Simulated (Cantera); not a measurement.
An adiabatic, constant-pressure homogeneous reactor starts with CH₄ : H₂ : O₂ : N₂ = 1 : 0.04 : 1.06 : 4 (molar parts), at 1498 K and 4.00 bar. Integrator tolerance rtol = 1e-08.

Detailed kinetics in Cantera: GRI-Mech 3.0 (53 species, 325 reactions).

Q: What does this change do: 0.016 parts C2H6 added?

A: 
```csv
quantity,before,after
time of steepest temperature rise,0.469 ms,0.338 ms
temperature at 2.00 s,2585 K,2559 K
equilibrium temperature,2585 K,2559 K
x(CH₄) at 2.00 s,1.01e-10 (gas-phase equilibrium 1.14e-10),1.42e-10 (gas-phase equilibrium 1.60e-10)
x(H₂) at 2.00 s,0.146 (gas-phase equilibrium 0.146),0.155 (gas-phase equilibrium 0.155)
x(O₂) at 2.00 s,1.78e-5 (gas-phase equilibrium 1.78e-5),1.17e-5 (gas-phase equilibrium 1.17e-5)
x(HCO) at 2.00 s,4.30e-7 (gas-phase equilibrium 4.30e-7),4.25e-7 (gas-phase equilibrium 4.25e-7)
x(H₂O₂) at 2.00 s,9.82e-9 (gas-phase equilibrium 9.82e-9),7.28e-9 (gas-phase equilibrium 7.28e-9)
x(CH₂O) at 2.00 s,2.88e-8 (gas-phase equilibrium 2.88e-8),3.15e-8 (gas-phase equilibrium 3.15e-8)
```

Q: What does this change do: constant volume in place of constant pressure?

A: 
```json
[
 {"quantity": "time of steepest temperature rise", "before": "0.469 ms", "after": "0.424 ms"},
 {"quantity": "temperature at 2.00 s", "before": "2585 K", "after": "2858 K"},
 {"quantity": "equilibrium temperature", "before": "2585 K", "after": "2858 K"},
 {"quantity": "x(CH₄) at 2.00 s", "before": "1.01e-10 (gas-phase equilibrium 1.14e-10)", "after": "1.88e-10 (gas-phase equilibrium 2.12e-10)"},
 {"quantity": "x(H₂) at 2.00 s", "before": "0.146 (gas-phase equilibrium 0.146)", "after": "0.143 (gas-phase equilibrium 0.143)"},
 {"quantity": "x(O₂) at 2.00 s", "before": "1.78e-5 (gas-phase equilibrium 1.78e-5)", "after": "7.67e-5 (gas-phase equilibrium 7.67e-5)"},
 {"quantity": "x(HCO) at 2.00 s", "before": "4.30e-7 (gas-phase equilibrium 4.30e-7)", "after": "1.25e-6 (gas-phase equilibrium 1.25e-6)"},
 {"quantity": "x(H₂O₂) at 2.00 s", "before": "9.82e-9 (gas-phase equilibrium 9.82e-9)", "after": "4.93e-8 (gas-phase equilibrium 4.93e-8)"},
 {"quantity": "x(CH₂O) at 2.00 s", "before": "2.88e-8 (gas-phase equilibrium 2.88e-8)", "after": "6.34e-8 (gas-phase equilibrium 6.34e-8)"}
]
```
